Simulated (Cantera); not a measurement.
A closed system holds: 1 mol acetone, 37 mol H2, at 0.00133 bar.

These are equilibrium values from Cantera (NASA tables, ideal gas, pure condensed phases), not measurements of a reactor. Candidate condensed phases: C, C6H6, C7H8, C8H18, H2O; 131 gas species. Ions and electrons are included (thermal ionisation). The feed counts by its element totals alone. The numbers say what is thermodynamically allowed, not how fast it happens. All values below are at 4000 K.

Base state: H 0.963, C 0.0241, CO 0.0120, H2 0.000487, O 5.11e-5, C2 2.07e-5 (mole fractions); condensed: gas only.

Problem. What changes in the equilibrium state with this change: 1.8 mol NH3 added?

Solution. 
```
species    before     after
-------  --------  --------
H           0.963     0.954
C          0.0241    0.0221
CO         0.0120    0.0111
N2              0   0.00778
N               0   0.00429
CN              0  0.000274
C2        2.07e-5   1.74e-5
H2       0.000487  0.000477
O         5.11e-5   5.17e-5
```
